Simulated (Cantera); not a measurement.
What does this Cantera script print?

```python
import numpy as np
import cantera as ct

gas_names = """
    C CCL CCL2 CCL3 CCL4 CH CHCL CHCL3 CH2 CH2CL2 CH3 CH3CL CH4 C2 C2CL2 C2CL4 C2CL6 C2H C2HCL
    C2H2,acetylene C2H2,vinylidene C2H3,vinyl C2H4 C2H5 C2H6 C3 C3H3,propargyl C3H4,allene C3H4,propyne
    C3H4,cyclo- C3H5,allyl C3H6,propylene C3H6,cyclo- C3H7,n-propyl C3H7,i-propyl C3H8 C4 C4H2
    C4H4,1,3-cyclo- C4H6,butadiene C4H6,2-butyne C4H6,cyclo- C4H8,1-butene C4H8,cis2-buten
    C4H8,tr2-butene C4H8,isobutene C4H8,cyclo- C4H9,n-butyl C4H9,i-butyl C4H9,s-butyl C4H9,t-butyl
    C4H10,isobutane C4H10,n-butane C5 C5H6,1,3cyclo- C5H8,cyclo- C5H10,1-pentene C5H10,cyclo-
    C5H11,pentyl C5H11,t-pentyl C5H12,n-pentane C5H12,i-pentane CH3C(CH3)2CH3 C6H2 C6H5,phenyl C6H6
    C6H10,cyclo- C6H12,1-hexene C6H12,cyclo- C6H13,n-hexyl C7H7,benzyl C7H8 C7H14,1-heptene
    C7H15,n-heptyl C7H16,n-heptane C8H8,styrene C8H10,ethylbenz C8H16,1-octene C8H17,n-octyl
    C8H18,isooctane C8H18,n-octane C9H19,n-nonyl C10H8,naphthale C10H21,n-decyl C12H9,o-bipheny
    C12H10,bipheny CL CL2 H HCL H2
""".split()
cond_names = """
    C(gr) C6H6(L) C7H8(L) C8H18(L),n-octa
""".split()


def load(file, names, dense=False):
    # The tables refer to 1 bar. Condensed volumes are neglected.
    table = {s.name: s for s in ct.Species.list_from_file(file)}
    out = []
    for n in names:
        d = dict(table[n].input_data)
        d["thermo"] = dict(d["thermo"], **{"reference-pressure": 1e5})
        if dense:
            d["equation-of-state"] = {"model": "constant-volume", "density": "1e6 g/cm^3"}
        out.append(ct.Species.from_dict(d))
    return out


gas = ct.Solution(thermo="ideal-gas", species=load("nasa_gas.yaml", gas_names))
cond = {s.name: ct.Solution(thermo="fixed-stoichiometry", species=[s], name=s.name)
        for s in load("nasa_condensed.yaml", cond_names, dense=True)}
atoms = {
    'CH3Cl': {'C': 1, 'H': 3, 'CL': 1},
    'HCl': {'H': 1, 'CL': 1},
}
top_T = {'C(gr)': 4500}  # K; cautious upper limits of use, not melting points


def equilibrate(T, P, feed):
    n = {}
    for name, mol in feed.items():
        for a, k in atoms[name].items():
            n[a] = n.get(a, 0.0) + k * mol
    gas.TPX = T, P, n
    mass = sum(n.values()) * gas.mean_molecular_weight
    gas.equilibrate("TP")
    valid = [c for c in cond.values() if c.min_temp <= T <= top_T.get(c.name, c.max_temp)]
    mix = ct.Mixture([(gas, mass / gas.mean_molecular_weight)] + [(c, 0.0) for c in valid])
    mix.T, mix.P = T, P
    mix.equilibrate("TP", solver="vcs", rtol=1e-11, max_steps=5000)
    return mix


results = []
feed = {'CH3Cl': 1, 'HCl': 0.31}  # mol
T = 1573  # K
P = 57  # Pa
mix = equilibrate(T, P, feed)
results.append((T, P, feed, dict(zip(mix.species_names, mix.species_moles))))
x = sorted(zip(gas.X, gas.species_names), reverse=True)
print(f"T = {T:g} K  P = {P:g} Pa  gas = {mix.phase_moles(0):.4g} mol")
print("   x: " + "  ".join(f"{s} {v:.3e}" for v, s in x if v > 0.0001))
print("   condensed (mol): " + ("  ".join(f"{mix.phase(i).name} {mix.phase_moles(i):.4g}"
      for i in range(1, mix.n_phases) if mix.phase_moles(i) > 1e-12) or "none"))
```

It prints:

```
T = 1573 K  P = 57 Pa  gas = 2.313 mol
   x: HCL 5.653e-01  H2 4.324e-01  CL 1.164e-03  H 1.120e-03
   condensed (mol): C(gr) 1
```

Method: chemical equilibrium by Gibbs-energy minimisation in Cantera with the NASA 1993 tables (ideal gas, pure condensed phases).
